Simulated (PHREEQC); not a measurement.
# Nickel, zinc or cadmium bath with single salt, acid or base: an equilibrium model

Solution A (12 mmol/kgw CdCl2, 1.1 mmol/kgw KCl and 1.2 mmol/kgw MnSO4) is mixed with solution B (0.17 mol/kgw NaNO3) at 45 °C; shares are by mass of water, 1 kg in all. No oxygen is let in. CO2 from the air is kept out. No solid was allowed to form.

The numbers come from PHREEQC with the ion-association model, wateq4f.dat.

```json
[
 {"share of solution B": "0", "pH": "5.73", "Mn+2 (mol/kgw)": "0.00109", "SO4-2 (mol/kgw)": "0.000754", "Cd+2 (mol/kgw)": "0.00568", "CdCl+ (mol/kgw)": "0.00560", "CdSO4 (mol/kgw)": "0.000377", "NaSO4- (mol/kgw)": "0"},
 {"share of solution B": "0.05", "pH": "5.75", "Mn+2 (mol/kgw)": "0.00105", "SO4-2 (mol/kgw)": "0.000740", "Cd+2 (mol/kgw)": "0.00569", "CdCl+ (mol/kgw)": "0.00507", "CdSO4 (mol/kgw)": "0.000324", "NaSO4- (mol/kgw)": "1.74e-5"},
 {"share of solution B": "0.15", "pH": "5.79", "Mn+2 (mol/kgw)": "0.000954", "SO4-2 (mol/kgw)": "0.000693", "Cd+2 (mol/kgw)": "0.00555", "CdCl+ (mol/kgw)": "0.00412", "CdSO4 (mol/kgw)": "0.000242", "NaSO4- (mol/kgw)": "4.42e-5"},
 {"share of solution B": "0.2", "pH": "5.82", "Mn+2 (mol/kgw)": "0.000903", "SO4-2 (mol/kgw)": "0.000663", "Cd+2 (mol/kgw)": "0.00542", "CdCl+ (mol/kgw)": "0.00368", "CdSO4 (mol/kgw)": "0.000208", "NaSO4- (mol/kgw)": "5.42e-5"},
 {"share of solution B": "0.25", "pH": "5.84", "Mn+2 (mol/kgw)": "0.000851", "SO4-2 (mol/kgw)": "0.000631", "Cd+2 (mol/kgw)": "0.00527", "CdCl+ (mol/kgw)": "0.00328", "CdSO4 (mol/kgw)": "0.000178", "NaSO4- (mol/kgw)": "6.20e-5"},
 {"share of solution B": "0.35", "pH": "5.88", "Mn+2 (mol/kgw)": "0.000744", "SO4-2 (mol/kgw)": "0.000559", "Cd+2 (mol/kgw)": "0.00488", "CdCl+ (mol/kgw)": "0.00254", "CdSO4 (mol/kgw)": "0.000129", "NaSO4- (mol/kgw)": "7.22e-5"},
 {"share of solution B": "0.4", "pH": "5.91", "Mn+2 (mol/kgw)": "0.000690", "SO4-2 (mol/kgw)": "0.000521", "Cd+2 (mol/kgw)": "0.00465", "CdCl+ (mol/kgw)": "0.00220", "CdSO4 (mol/kgw)": "0.000108", "NaSO4- (mol/kgw)": "7.47e-5"},
 {"share of solution B": "0.45", "pH": "5.94", "Mn+2 (mol/kgw)": "0.000634", "SO4-2 (mol/kgw)": "0.000482", "Cd+2 (mol/kgw)": "0.00440", "CdCl+ (mol/kgw)": "0.00188", "CdSO4 (mol/kgw)": "8.98e-5", "NaSO4- (mol/kgw)": "7.57e-5"},
 {"share of solution B": "0.55", "pH": "5.99", "Mn+2 (mol/kgw)": "0.000522", "SO4-2 (mol/kgw)": "0.000400", "Cd+2 (mol/kgw)": "0.00382", "CdCl+ (mol/kgw)": "0.00131", "CdSO4 (mol/kgw)": "5.90e-5", "NaSO4- (mol/kgw)": "7.32e-5"},
 {"share of solution B": "0.6", "pH": "6.03", "Mn+2 (mol/kgw)": "0.000465", "SO4-2 (mol/kgw)": "0.000358", "Cd+2 (mol/kgw)": "0.00350", "CdCl+ (mol/kgw)": "0.00106", "CdSO4 (mol/kgw)": "4.64e-5", "NaSO4- (mol/kgw)": "6.99e-5"},
 {"share of solution B": "0.65", "pH": "6.06", "Mn+2 (mol/kgw)": "0.000408", "SO4-2 (mol/kgw)": "0.000315", "Cd+2 (mol/kgw)": "0.00315", "CdCl+ (mol/kgw)": "0.000833", "CdSO4 (mol/kgw)": "3.54e-5", "NaSO4- (mol/kgw)": "6.53e-5"},
 {"share of solution B": "0.75", "pH": "6.15", "Mn+2 (mol/kgw)": "0.000293", "SO4-2 (mol/kgw)": "0.000227", "Cd+2 (mol/kgw)": "0.00239", "CdCl+ (mol/kgw)": "0.000448", "CdSO4 (mol/kgw)": "1.80e-5", "NaSO4- (mol/kgw)": "5.25e-5"},
 {"share of solution B": "0.8", "pH": "6.21", "Mn+2 (mol/kgw)": "0.000234", "SO4-2 (mol/kgw)": "0.000183", "Cd+2 (mol/kgw)": "0.00197", "CdCl+ (mol/kgw)": "0.000295", "CdSO4 (mol/kgw)": "1.16e-5", "NaSO4- (mol/kgw)": "4.42e-5"},
 {"share of solution B": "0.85", "pH": "6.27", "Mn+2 (mol/kgw)": "0.000176", "SO4-2 (mol/kgw)": "0.000138", "Cd+2 (mol/kgw)": "0.00152", "CdCl+ (mol/kgw)": "0.000171", "CdSO4 (mol/kgw)": "6.55e-6", "NaSO4- (mol/kgw)": "3.49e-5"},
 {"share of solution B": "0.95", "pH": "6.47", "Mn+2 (mol/kgw)": "5.89e-5", "SO4-2 (mol/kgw)": "4.64e-5", "Cd+2 (mol/kgw)": "0.000541", "CdCl+ (mol/kgw)": "2.04e-5", "CdSO4 (mol/kgw)": "7.40e-7", "NaSO4- (mol/kgw)": "1.27e-5"},
 {"share of solution B": "1", "pH": "6.68", "Mn+2 (mol/kgw)": "0", "SO4-2 (mol/kgw)": "0", "Cd+2 (mol/kgw)": "0", "CdCl+ (mol/kgw)": "0", "CdSO4 (mol/kgw)": "0", "NaSO4- (mol/kgw)": "0"}
]
```

Complexes and solids missing from the database can't appear. At this temperature some constants are extrapolated from 25 °C, and those without enthalpy data are left unchanged.
